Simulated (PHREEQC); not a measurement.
Part of a PHREEQC output (ion-association model, wateq4f.dat) (species under 1e-09 mol/kgw left out):

```
Initial solution 1.

-----------------------------Solution composition------------------------------

	Elements           Molality       Moles

	B                 1.400e-05   1.400e-05
	Ca                1.080e-02   1.080e-02
	Cl                9.723e-03   9.723e-03
	K                 2.191e-03   2.191e-03
	Mg                2.452e-03   2.452e-03
	Na                2.446e-03   2.446e-03  Charge balance
	S(6)              1.085e-02   1.085e-02
	Sr                2.356e-05   2.356e-05

----------------------------Description of solution----------------------------

                                       pH  =   3.840
                                       pe  =  12.700
                        Activity of water  =   0.999
                 Ionic strength (mol/kgw)  =   4.127e-02
                       Mass of water (kg)  =   1.000e+00
                 Total alkalinity (eq/kg)  =  -2.299e-04
                       Temperature (°C)  =  25.00
                  Electrical balance (eq)  =   1.033e-15
 Percent error, 100*(Cat-|An|)/(Cat+|An|)  =   0.00
                               Iterations  =   9
                                  Total H  = 1.110127e+02
                                  Total O  = 5.554965e+01

----------------------------Distribution of species----------------------------

                                               Log       Log       Log    mole V
   Species          Molality    Activity  Molality  Activity     Gamma  cm³/mol

   H+              1.678e-04   1.445e-04    -3.775    -3.840    -0.065      0.00
   H2O             5.551e+01   9.994e-01     1.744    -0.000     0.000     18.07
B             1.400e-05
   H3BO3           1.400e-05   1.413e-05    -4.854    -4.850     0.004     (0)
Ca            1.080e-02
   Ca+2            8.032e-03   3.989e-03    -2.095    -2.399    -0.304     (0)
   CaSO4           2.766e-03   2.792e-03    -2.558    -2.554     0.004     (0)
   CaHSO4+         2.842e-06   2.365e-06    -5.546    -5.626    -0.080     (0)
Cl            9.723e-03
   Cl-             9.723e-03   8.024e-03    -2.012    -2.096    -0.083     (0)
K             2.191e-03
   K+              2.139e-03   1.766e-03    -2.670    -2.753    -0.083     (0)
   KSO4-           5.187e-05   4.352e-05    -4.285    -4.361    -0.076     (0)
Mg            2.452e-03
   Mg+2            1.735e-03   8.800e-04    -2.761    -3.056    -0.295     (0)
   MgSO4           7.169e-04   7.238e-04    -3.145    -3.140     0.004     (0)
Na            2.446e-03
   Na+             2.404e-03   2.005e-03    -2.619    -2.698    -0.079     (0)
   NaSO4-          4.202e-05   3.526e-05    -4.377    -4.453    -0.076     (0)
S(6)          1.085e-02
   SO4-2           7.203e-03   3.509e-03    -2.142    -2.455    -0.312     (0)
   CaSO4           2.766e-03   2.792e-03    -2.558    -2.554     0.004     (0)
   MgSO4           7.169e-04   7.238e-04    -3.145    -3.140     0.004     (0)
   HSO4-           5.924e-05   4.931e-05    -4.227    -4.307    -0.080     (0)
   KSO4-           5.187e-05   4.352e-05    -4.285    -4.361    -0.076     (0)
   NaSO4-          4.202e-05   3.526e-05    -4.377    -4.453    -0.076     (0)
   SrSO4           5.954e-06   6.011e-06    -5.225    -5.221     0.004     (0)
   CaHSO4+         2.842e-06   2.365e-06    -5.546    -5.626    -0.080     (0)
Sr            2.356e-05
   Sr+2            1.760e-05   8.787e-06    -4.754    -5.056    -0.302     (0)
   SrSO4           5.954e-06   6.011e-06    -5.225    -5.221     0.004     (0)

------------------------------Saturation indices-------------------------------

  Phase               SI** log IAP   log K(298 K,   1 atm)

  Brucite         -12.22      4.62   16.84  Mg(OH)2
  Celestite        -0.88     -7.51   -6.63  SrSO4
  Epsomite         -3.37     -5.51   -2.14  MgSO4:7H2O
  Gypsum           -0.27     -4.85   -4.58  CaSO4:2H2O
  H2(g)           -33.08    -36.23   -3.15  H2
  H2O(g)           -1.51     -0.00    1.51  H2O
  Halite           -6.38     -4.79    1.58  NaCl
  Mirabilite       -6.74     -7.85   -1.11  Na2SO4:10H2O
  O2(g)           -17.03    -19.92   -2.89  O2
  Portlandite     -17.52      5.28   22.80  Ca(OH)2
  Thenardite       -7.67     -7.85   -0.18  Na2SO4

**For a gas, SI = log10(fugacity). Fugacity = pressure * phi / 1 atm.
  For ideal gases, phi = 1.
```

### Question
What share of the Ca does its main species hold, and what mean charge does dissolved Ca carry?

### Answer
Ca+2 holds 74 % of the Ca; over all its species the charge per Ca is 1.49.

This is a speciation only: nothing precipitates in the calculation. Rows of some solids may be left out of the saturation table.
